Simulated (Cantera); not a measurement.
A closed system holds: 1 mol FeCl₃, a varied amount of H₂O, 12 mol N₂, at 4.40 Pa.

Equilibrium computed with Cantera from the NASA thermochemical tables; the gas is ideal and each condensed phase is pure. Candidate condensed phases: Fe, FeCl₂, FeCl₃, FeO, Fe(OH)₂, Fe(OH)₃, Fe₂O₃, Fe₃O₄, H₂O, NH₄Cl; 37 gas species. Mutual solubility and eutectic melting of coexisting phases are not modelled. Condensed phases not in the tables: FeOCl. Kinetics and transport are ignored.

### Question
What condenses at these points (T in °C, n(H₂O) in mol): (675, 3.1); (1200, 2.3); (1125, 1.8); (900, 3.1); (825, 4.7); (750, 2)?

### Answer
```json
[
 {"T (°C)": "675", "n(H₂O) in mol": "3.1", "condensed phases": "Fe₂O₃", "Fe condensed (%)": "99.9"},
 {"T (°C)": "1200", "n(H₂O) in mol": "2.3", "condensed phases": "Fe₃O₄", "Fe condensed (%)": "58.2"},
 {"T (°C)": "1125", "n(H₂O) in mol": "1.8", "condensed phases": "Fe₃O₄", "Fe condensed (%)": "60.8"},
 {"T (°C)": "900", "n(H₂O) in mol": "3.1", "condensed phases": "Fe₂O₃ + Fe₃O₄", "Fe condensed (%)": "96.5"},
 {"T (°C)": "825", "n(H₂O) in mol": "4.7", "condensed phases": "Fe₂O₃ + Fe₃O₄", "Fe condensed (%)": "98.9"},
 {"T (°C)": "750", "n(H₂O) in mol": "2", "condensed phases": "Fe₂O₃", "Fe condensed (%)": "98.5"}
]
```
